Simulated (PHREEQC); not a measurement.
Acid mine or pickling water

Model water analysis in mmol/kgw, 25 °C, pH 3.28:

| constituent | mmol/kgw |
|---|---|
| Na | 88.2 |
| K | 0.241 |
| Ca | 2.55 |
| Mg | 5.86 |
| Cl | 9.37 |
| S(6) | 46.3 |
| Br | 0.0301 |

Valence states are taken as typed.

Equilibrium calculation in PHREEQC: Pitzer model, pitzer.dat.

Problem. Give the saturation index SI = log(IAP/K) of Hexahydrite (MgSO4:6H2O), Glauberite (Na2Ca(SO4)2), Kieserite (MgSO4:H2O), Halite (NaCl), Epsomite (MgSO4:7H2O), Mirabilite (Na2SO4:10H2O), Gypsum (CaSO4:2H2O), before anything precipitates. Which could form?

Solution. Hexahydrite -3.23; Glauberite -4.18; Kieserite -4.52; Halite -4.93; Epsomite -2.95; Mirabilite -3.06; Gypsum -0.64. All of them are undersaturated. (pH 3.28.)
